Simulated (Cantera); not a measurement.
Cantera run, input and output.

```python
import numpy as np
import cantera as ct

gas = ct.Solution("gri30.yaml")
gas.TPX = 523, 101325, {'C2H6': 1, 'O2': 2.5, 'N2': 9.4}
flame = ct.FreeFlame(gas, width=0.04)
flame.set_refine_criteria(ratio=3, slope=0.08, curve=0.16)
flame.transport_model = "mixture-averaged"
flame.solve(loglevel=0, auto=True)
z, T = flame.grid, flame.T
thick = (T[-1] - T[0]) / np.gradient(T, z).max()
show = ['C2H6', 'O2', 'CO', 'HO2', 'C2H2', 'CH2']
print(f"laminar burning velocity  {flame.velocity[0] * 100:.3f} cm/s")
print(f"burnt temperature         {T[-1]:.1f} K")
print(f"thermal thickness         {thick * 1e3:.4f} mm")
print(f"grid points               {len(z)}")
z0 = z[flame.heat_release_rate.argmax()]
print(f"{'z/mm':>9s}{'T/K':>9s}{'u/(m/s)':>9s}" + "".join(f"{s:>11s}" for s in show))
rows = []
for k in (-3, -2, -1.5, -1, -0.5, -0.25, 0, 0.25, 0.5, 1, 2, 4, 8):
    zz = z0 + k * thick
    rows.append([k * thick, np.interp(zz, z, T), np.interp(zz, z, flame.velocity),
                 *(np.interp(zz, z, flame.X[gas.species_index(s)]) for s in show)])
    print(f"{rows[-1][0] * 1e3:9.3f}{rows[-1][1]:9.1f}{rows[-1][2]:9.3f}" + "".join(f"{x:11.3e}" for x in rows[-1][3:]))
```

Output:

```
laminar burning velocity  77.935 cm/s
burnt temperature         2183.1 K
thermal thickness         0.3727 mm
grid points               154
     z/mm      T/K  u/(m/s)       C2H6         O2         CO        HO2       C2H2        CH2
   -1.118    523.3    0.782  7.728e-02  1.931e-01  1.117e-05  2.438e-07  1.370e-07  4.587e-23
   -0.745    526.2    0.790  7.688e-02  1.919e-01  1.109e-04  2.424e-06  1.772e-06  3.257e-20
   -0.559    539.5    0.816  7.619e-02  1.897e-01  6.017e-04  1.341e-05  1.238e-05  3.902e-17
   -0.373    627.5    0.964  7.282e-02  1.799e-01  4.264e-03  1.046e-04  1.222e-04  1.508e-12
   -0.186   1069.9    1.709  4.804e-02  1.337e-01  2.788e-02  3.918e-04  1.137e-03  1.133e-07
   -0.093   1468.6    2.417  1.880e-02  8.786e-02  5.579e-02  2.585e-04  2.710e-03  8.236e-06
    0.000   1822.4    3.068  1.242e-03  4.149e-02  8.522e-02  7.732e-05  4.351e-03  8.595e-05
    0.093   2002.9    3.388  9.372e-06  1.517e-02  9.667e-02  1.032e-05  2.316e-03  7.816e-05
    0.186   2064.8    3.488  9.239e-08  5.252e-03  9.585e-02  1.998e-06  6.591e-04  2.472e-05
    0.373   2094.4    3.525  1.492e-10  1.015e-03  9.060e-02  4.040e-07  4.711e-05  1.506e-06
    0.745   2111.2    3.545  1.484e-14  4.264e-04  8.755e-02  2.145e-07  5.990e-07  1.561e-08
    1.491   2129.7    3.571  1.764e-18  2.812e-04  8.736e-02  1.462e-07  1.601e-09  3.626e-11
    2.981   2150.0    3.601  1.236e-21  1.551e-04  8.776e-02  8.176e-08  1.399e-12  6.270e-14
```

Cantera simulation using GRI-Mech 3.0 (53 species, 325 reactions); the numbers are that mechanism's predictions, not measurements. Burning velocities carry a grid error of a few per cent, more on coarse grids.
